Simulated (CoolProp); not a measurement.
A single-stage vapour-compression cycle with the fluid: evaporating at 309.15 K (dew point), condensing at 336.15 K (bubble point), superheat 10 K, subcooling 0 K, compressor efficiency 0.9, no pressure losses. The same conditions are run with several fluids, on thermodynamics alone (safety and materials aside).

Computed with CoolProp (reference Helmholtz-energy equation of state of each fluid (R152A: Outcalt 1996; R407C: Lemmon 2003; n-hexane: Thol 2019; 1-butene: Lemmon 2005; n-perfluorobutane: Gao 2022; C3F8 (R218): Lemmon 2006)). Blends and air are pseudo-pure fits.

Question: Rank R152A, R407C, n-hexane, 1-butene, n-perfluorobutane, C3F8 (R218) by cooling COP, highest first.

Answer: n-hexane (9.38), 1-butene (9.04), R152A (8.66), n-perfluorobutane (7.90), R407C (6.50), C3F8 (R218) (6.04)

| fluid | pressure ratio | discharge temperature (K) | refrigerating effect (kJ/kg) | volumetric capacity (kJ/m³) |
|---|---|---|---|---|
| R152A | 1.97 | 353.8 | 226 | 5400 |
| R407C | 2.13 | 359.3 | 135 | 7560 |
| n-hexane | 2.65 | 339.2 | 312 | 329 |
| 1-butene | 2.00 | 345.8 | 299 | 2860 |
| n-perfluorobutane | 2.07 | 336.1 | 60.6 | 2290 |
| C3F8 (R218) | 1.88 | 341.9 | 41.6 | 4480 |

The compression ends wet for: n-perfluorobutane.
